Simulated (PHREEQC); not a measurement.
Make-up at 25 °C: 0.0079 mol/kgw HF, 0.0033 mol/kgw NH4HF2 and 0.16 mol/kgw H3PO4. It is in equilibrium with CO2 at log p = -1 (atm). Otherwise closed; pH follows from the charge balance.

All values are PHREEQC results (ion-association model, phreeqc.dat), not measurements.

Each row changes one thing in this solution. Precipitation was switched off in this run.

| case | pH | ionic strength (mol/kgw) | H3PO4 (mol/kgw) | H2PO4- (mol/kgw) | HF (mol/kgw) | F- (mol/kgw) |
|---|---|---|---|---|---|---|
| as made | 1.55 | 0.0360 | 0.124 | 0.0355 | 0.0141 | 0.000401 |
| 0.18 mol/kgw TMAH added | 5.54 | 0.192 | 4.56e-5 | 0.152 | 4.20e-5 | 0.0144 |
| 0.036 mol/kgw Na2SO4 added | 1.66 | … | 0.114 | 0.0462 | 0.0138 | 0.000575 |
| H3PO4 from 0.16 to 0.144 mol/kgw | 1.57 | 0.0339 | 0.111 | … | … | 0.000423 |
| temperature from 25 to 35 °C | 1.57 | 0.0342 | 0.126 | 0.0339 | 0.0141 | 0.000353 |

Problem. What belongs in the gaps?

Solution. 
- 0.036 mol/kgw Na2SO4 added, ionic strength (mol/kgw): 0.117
- H3PO4 from 0.16 to 0.144 mol/kgw, H2PO4- (mol/kgw): 0.0335
- H3PO4 from 0.16 to 0.144 mol/kgw, HF (mol/kgw): 0.0140
